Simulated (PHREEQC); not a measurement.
PHREEQC input (ion-association model, phreeqc.dat):

```
SOLUTION 1
  temp 20
  units mg/L
  pH 2.98
  pe 10.7
  Na 20.5
  K 119
  Ca 155
  Mg 12.6
  Cl 49.3 charge
  S(6) 638 as SO4
  O(0) 0.353
  Si 0.0881 as SiO2
  Mn(2) 0.558
  Cu(2) 4.37
END
```

Output (species under 1e-12 mol/kgw left out):

```
Initial solution 1.

-----------------------------Solution composition------------------------------

	Elements           Molality       Moles

	Ca                3.871e-03   3.871e-03
	Cl                1.082e-03   1.082e-03  Charge balance
	Cu(2)             6.884e-05   6.884e-05
	K                 3.046e-03   3.046e-03
	Mg                5.188e-04   5.188e-04
	Mn(2)             1.017e-05   1.017e-05
	Na                8.926e-04   8.926e-04
	O(0)              2.208e-05   2.208e-05
	S(6)              6.648e-03   6.648e-03
	Si                1.468e-06   1.468e-06

----------------------------Description of solution----------------------------

                                       pH  =   2.980
                                       pe  =  10.700
    Specific Conductance (µS/cm,  20°C)  = 1533
                        Density (g/cm³)  =   0.99911
                               Volume (L)  =   1.00188
                        Activity of water  =   1.000
                 Ionic strength (mol/kgw)  =   2.046e-02
                       Mass of water (kg)  =   1.000e+00
                 Total alkalinity (eq/kg)  =  -1.502e-03
                       Temperature (°C)  =  20.00
                  Electrical balance (eq)  =  -2.307e-16
 Percent error, 100*(Cat-|An|)/(Cat+|An|)  =  -0.00
                               Iterations  =   9
                                  Total H  = 1.110139e+02
                                  Total O  = 5.553284e+01

---------------------------------Redox couples---------------------------------

	Redox couple             pe  Eh (volts)

	O(-2)/O(0)          17.7226      1.0308

----------------------------Distribution of species----------------------------

                                               Log       Log       Log    mole V
   Species          Molality    Activity  Molality  Activity     Gamma  cm³/mol

   H+              1.177e-03   1.047e-03    -2.929    -2.980    -0.051      0.00
   OH-             7.541e-12   6.536e-12   -11.123   -11.185    -0.062     -4.21
   H2O             5.551e+01   9.997e-01     1.744    -0.000     0.000     18.05
Ca            3.871e-03
   Ca+2            2.967e-03   1.743e-03    -2.528    -2.759    -0.231    -17.89
   CaSO4           8.975e-04   9.018e-04    -3.047    -3.045     0.002      7.30
   CaHSO4+         6.656e-06   5.795e-06    -5.177    -5.237    -0.060     (0)
Cl            1.082e-03
   Cl-             1.082e-03   9.394e-04    -2.966    -3.027    -0.061     18.01
   CuCl+           6.855e-08   5.957e-08    -7.164    -7.225    -0.061      2.13
   MnCl+           2.050e-08   1.791e-08    -7.688    -7.747    -0.059     -4.36
   CuCl2           2.831e-11   2.845e-11   -10.548   -10.546     0.002     24.79
   MnCl2           7.311e-12   7.345e-12   -11.136   -11.134     0.002     92.48
Cu(2)         6.884e-05
   Cu+2            5.084e-05   3.022e-05    -4.294    -4.520    -0.226    -26.27
   CuSO4           1.793e-05   1.801e-05    -4.747    -4.744     0.002     12.42
   CuCl+           6.855e-08   5.957e-08    -7.164    -7.225    -0.061      2.13
   CuOH+           3.320e-10   2.886e-10    -9.479    -9.540    -0.061     (0)
   CuCl2           2.831e-11   2.845e-11   -10.548   -10.546     0.002     24.79
K             3.046e-03
   K+              2.989e-03   2.592e-03    -2.524    -2.586    -0.062      8.93
   KSO4-           5.754e-05   5.038e-05    -4.240    -4.298    -0.058     34.06
Mg            5.188e-04
   Mg+2            3.793e-04   2.254e-04    -3.421    -3.647    -0.226    -21.33
   MgSO4           1.395e-04   1.401e-04    -3.856    -3.853     0.002      5.63
Mn(2)         1.017e-05
   Mn+2            7.874e-06   4.681e-06    -5.104    -5.330    -0.226    -19.49
   MnSO4           2.273e-06   2.284e-06    -5.643    -5.641     0.002     24.92
   MnCl+           2.050e-08   1.791e-08    -7.688    -7.747    -0.059     -4.36
   MnCl2           7.311e-12   7.345e-12   -11.136   -11.134     0.002     92.48
Na            8.926e-04
   Na+             8.797e-04   7.679e-04    -3.056    -3.115    -0.059     -1.60
   NaSO4-          1.287e-05   1.126e-05    -4.891    -4.948    -0.058     14.82
O(0)          2.208e-05
   O2              1.104e-05   1.109e-05    -4.957    -4.955     0.002     29.98
S(6)          6.648e-03
   SO4-2           5.196e-03   3.023e-03    -2.284    -2.520    -0.235     14.20
   CaSO4           8.975e-04   9.018e-04    -3.047    -3.045     0.002      7.30
   HSO4-           3.177e-04   2.766e-04    -3.498    -3.558    -0.060     40.01
   MgSO4           1.395e-04   1.401e-04    -3.856    -3.853     0.002      5.63
   KSO4-           5.754e-05   5.038e-05    -4.240    -4.298    -0.058     34.06
   CuSO4           1.793e-05   1.801e-05    -4.747    -4.744     0.002     12.42
   NaSO4-          1.287e-05   1.126e-05    -4.891    -4.948    -0.058     14.82
   CaHSO4+         6.656e-06   5.795e-06    -5.177    -5.237    -0.060     (0)
   MnSO4           2.273e-06   2.284e-06    -5.643    -5.641     0.002     24.92
Si            1.468e-06
   H4SiO4          1.468e-06   1.475e-06    -5.833    -5.831     0.002     52.53

------------------------------Saturation indices-------------------------------

  Phase               SI** log IAP   log K(293 K,   1 atm)

  Chalcedony       -2.22     -5.83   -3.61  SiO2
  Chrysotile      -37.55     -4.72   32.83  Mg3Si2O5(OH)4
  Gypsum           -0.70     -5.28   -4.58  CaSO4:2H2O
  H2(g)           -27.40    -30.49   -3.09  H2
  H2O(g)           -1.63     -0.00    1.63  H2O
  Halite           -7.71     -6.14    1.57  NaCl
  Hausmannite     -33.04     29.25   62.29  Mn3O4
  Manganite       -11.03     14.31   25.34  MnOOH
  O2(g)            -2.10     -4.95   -2.85  O2
  Pyrochroite     -14.57      0.63   15.20  Mn(OH)2
  Pyrolusite      -14.20     27.99   42.19  MnO2:H2O
  Quartz           -1.78     -5.83   -4.06  SiO2
  Sepiolite       -28.76    -12.87   15.89  Mg2Si3O7.5OH:3H2O
  Sepiolite(d)    -31.53    -12.87   18.66  Mg2Si3O7.5OH:3H2O
  SiO2(a)          -3.08     -5.83   -2.75  SiO2
  Sylvite          -6.49     -5.61    0.87  KCl
  Talc            -38.36    -16.39   21.98  Mg3Si4O10(OH)2

**For a gas, SI = log10(fugacity). Fugacity = pressure * phi / 1 atm.
  For ideal gases, phi = 1.
```

No solid was allowed to form. Complexes and solids missing from the database can't appear. Rows of some solids may be left out of the saturation table.
